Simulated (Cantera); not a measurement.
# Premixed flame

A freely propagating, adiabatic, planar premixed flame of 4.70 % C₂H₆, 20.1 % O₂, 75.2 % N₂, equivalence ratio 0.82, unburnt at 648 K and 0.133 bar; unity-Lewis-number transport, grid criteria slope 0.08 and curve 0.16, no radiation.

Detailed kinetics in Cantera: GRI-Mech 3.0 (53 species, 325 reactions). Unity Lewis numbers drop preferential diffusion, which matters most where H2 and H carry the flame. Burning velocities carry a grid error of a few per cent, more on coarse grids.

```tsv
z (mm)	T (K)	u (m/s)	x C₂H₆	x O₂	x CH₂O	x N₂O	x NO	x C₂H₂
-6.72	648	1.28	0.0470	0.201	1.32e-6	<1e-8	<1e-8	1.10e-7
-4.48	651	1.28	0.0468	0.200	1.48e-5	<1e-8	<1e-8	1.24e-6
-3.36	659	1.30	0.0464	0.199	5.27e-5	<1e-8	2.03e-8	4.42e-6
-2.24	704	1.39	0.0441	0.194	0.000256	<1e-8	1.16e-7	2.17e-5
-1.12	976	1.96	0.0297	0.163	0.00131	<1e-8	1.09e-6	0.000131
-0.560	1305	2.68	0.0132	0.125	0.00158	<1e-8	2.65e-6	0.000276
0	1661	3.48	0.000955	0.0806	0.000674	1.32e-8	4.97e-6	0.000324
0.560	1771	3.73	3.43e-6	0.0596	3.58e-5	1.90e-8	7.32e-6	3.32e-5
1.12	1793	3.77	<1e-8	0.0537	8.56e-7	2.19e-8	8.76e-6	7.73e-7
2.24	1820	3.82	<1e-8	0.0501	<1e-8	2.23e-8	1.07e-5	<1e-8
4.48	1858	3.89	<1e-8	0.0481	<1e-8	2.25e-8	1.42e-5	<1e-8
8.95	1913	3.99	<1e-8	0.0468	<1e-8	2.44e-8	2.09e-5	<1e-8
17.9	1986	4.12	<1e-8	0.0452	<1e-8	2.84e-8	3.51e-5	<1e-8
```
x: mole fraction of selected species; z is measured from the peak of heat release.

The laminar burning velocity comes out as 128 cm/s, the thermal thickness is 2.24 mm and the peak x(CH₂O) comes out as 0.00164. The peak x(C₂H₂) comes out as 0.000369 and the grid points is 155.
